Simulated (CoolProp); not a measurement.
The fluid at 303.76 K and 4.99 MPa flows at 1.7 m/s in a round tube of 12.7 mm bore and 0.25 µm roughness, fully developed (64/Re and Nu = 3.66 if laminar; Colebrook and Gnielinski if turbulent). The same conditions are run with several fluids, on thermodynamics alone (safety and materials aside).

Model: reference Helmholtz-energy equation of state of each fluid (C2F6 (R116): Lemmon 2006; normal hydrogen: Leachman 2009; CHF3 (R23): Penoncello 2003; methane: Setzmann 1991; CF4 (R14): Platzer 1990), in CoolProp. The equations of Platzer and Polt are older, rougher fits.

Task: Rank C2F6 (R116), normal hydrogen, CHF3 (R23), methane, CF4 (R14) by Reynolds number, highest first.

Result: CHF3 (R23) (309000), C2F6 (R116) (298000), CF4 (R14) (209000), methane (60400), normal hydrogen (9220)

```csv
fluid,Darcy friction factor,pressure drop (Pa/m),heat-transfer coefficient (W/(m² K)),mass flow (kg/h)
C2F6 (R116),0.0147,1520,3050,705
normal hydrogen,0.0316,13.9,410,3.00
CHF3 (R23),0.0146,518,2620,242
methane,0.0201,78.6,403,26.6
CF4 (R14),0.0157,372,606,162
```

Transport values come from each fluid's own correlations; those of C2F6 (R116), CF4 (R14) are estimates that may be off by 10 % or more.
